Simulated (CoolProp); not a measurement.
The fluid at 164.16 K and 0.229 MPa is throttled through a valve to 0.0179 MPa with no heat exchange. The same conditions are run with several fluids, on thermodynamics alone (safety and materials aside).

Model: reference Helmholtz-energy equation of state of each fluid (n-perfluoropentane: Gao 2022; 1-butene: Lemmon 2005; dimethyl ether: Wu 2011; CHF3 (R23): Penoncello 2003; ethane: Bücker 2006), in CoolProp.

| fluid | temperature change (K) | final phase | final density (kg/m³) |
|---|---|---|---|
| n-perfluoropentane | +0.1 | liquid | 2000 |
| 1-butene | +0.1 | liquid | 736 |
| dimethyl ether | +0.1 | liquid | 843 |
| CHF3 (R23) | +0.1 | liquid | 1540 |
| ethane | -6.5 | two-phase, vapour fraction 0.030 | 13.5 |
